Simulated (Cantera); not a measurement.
A Cantera script and its output.

```python
import numpy as np
import cantera as ct

gas = ct.Solution("gri30.yaml")
gas.TPX = 1475, 230000, {'C2H4': 1, 'O2': 4.11, 'N2': 12.7}
reactor = ct.IdealGasConstPressureReactor(gas, energy="on", clone=False)
net = ct.ReactorNet([reactor])
net.rtol, net.atol = 1e-08, 1e-16
show = ['C2H4', 'O2', 'C2H6', 'CH4', 'N2O', 'C2H2', 'CH2O']
times = np.geomspace(6e-06, 1, 10)

steps = ct.SolutionArray(gas, extra=["t"])
rows = []
print(f"{'t/s':>10s}{'T/K':>9s}{'P/Pa':>11s}" + "".join(f"{s:>11s}" for s in show))
for t in times:
    while net.time < t:
        t_next = net.step()
        steps.append(gas.state, t=t_next)
    rows.append([np.interp(t, steps.t, y) for y in (steps.T, steps.P, *steps(*show).X.T)])
    print(f"{t:10.3e}{rows[-1][0]:9.1f}{rows[-1][1]:11.4g}" + "".join(f"{x:11.3e}" for x in rows[-1][2:]))
rate = np.gradient(steps.T, steps.t)
print("integrator steps:", len(steps.t))
if steps.T.max() > steps.T[0] + 200:
    print(f"time of steepest temperature rise: {steps.t[rate.argmax()]:.4e} s")
gas.TPX = 1475, 230000, {'C2H4': 1, 'O2': 4.11, 'N2': 12.7}
gas.equilibrate("HP")
print(f"equilibrium (HP): T = {gas.T:.1f} K  " + "  ".join(f"{s} {gas[s].X[0]:.3e}" for s in show))
```

Result:

```
       t/s      T/K       P/Pa       C2H4         O2       C2H6        CH4        N2O       C2H2       CH2O
 6.000e-06   1475.0    2.3e+05  5.614e-02  2.308e-01  1.306e-11  1.465e-08  1.373e-12  3.226e-06  2.896e-07
 2.282e-05   2401.0    2.3e+05  5.021e-17  8.069e-02  4.477e-23  6.964e-13  4.927e-07  1.734e-13  3.168e-10
 8.681e-05   2789.1    2.3e+05  1.880e-24  7.020e-02  6.133e-31  2.301e-16  1.109e-06  5.390e-19  1.761e-10
 3.302e-04   2827.2    2.3e+05  1.850e-24  6.691e-02  6.278e-31  2.718e-16  1.320e-06  6.054e-19  1.716e-10
 1.256e-03   2817.1    2.3e+05  1.848e-24  6.257e-02  6.485e-31  2.769e-16  1.447e-06  5.844e-19  1.705e-10
 4.777e-03   2814.4    2.3e+05  1.847e-24  6.143e-02  6.542e-31  2.783e-16  1.496e-06  5.787e-19  1.702e-10
 1.817e-02   2814.4    2.3e+05  1.847e-24  6.143e-02  6.542e-31  2.783e-16  1.496e-06  5.787e-19  1.702e-10
 6.912e-02   2814.4    2.3e+05  1.847e-24  6.143e-02  6.542e-31  2.783e-16  1.496e-06  5.787e-19  1.702e-10
 2.629e-01   2814.4    2.3e+05  1.847e-24  6.143e-02  6.542e-31  2.783e-16  1.496e-06  5.787e-19  1.702e-10
 1.000e+00   2814.4    2.3e+05  1.847e-24  6.143e-02  6.542e-31  2.783e-16  1.496e-06  5.787e-19  1.702e-10
integrator steps: 1662
time of steepest temperature rise: 1.8578e-05 s
equilibrium (HP): T = 2814.4 K  C2H4 2.161e-24  O2 6.143e-02  C2H6 1.272e-30  CH4 3.908e-16  N2O 1.496e-06  C2H2 6.204e-19  CH2O 1.702e-10
```

Model: GRI-Mech 3.0 (53 species, 325 reactions), integrated in Cantera. GRI-Mech 3.0 was tuned for natural gas; its chemistry of ethylene as a main component is partial and can be far from experiment.
